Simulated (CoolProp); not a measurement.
A single-stage vapour-compression cycle with R1234ze(Z): evaporating at 296.15 K (dew point), condensing at 352.15 K (bubble point), superheat 5 K, subcooling 2 K, compressor efficiency 0.9, no pressure losses. Each further row changes one setting.

The numbers come from the reference Helmholtz-energy equation of state, Akasaka 2019 in CoolProp.

```
case                              cooling COP  pressure ratio  discharge temperature (K)  refrigerating effect (kJ/kg)  volumetric capacity (kJ/m³)
--------------------------------  -----------  --------------  -------------------------  ----------------------------  ---------------------------
as stated                                3.66            5.07                      358.6                           138                         1120
evaporating temperature 301.15 K         4.19            4.27                      358.1                           142                         1350
condensing temperature 347.15 K          4.16            4.49                      353.8                           146                         1180
subcooling 7 K                           3.85            5.07                      358.6                           146                         1180
superheat 15 K                           3.73            5.07                      368.1                           147                         1140
compressor efficiency 0.8                3.25            5.07                      362.8                           138                         1120
```
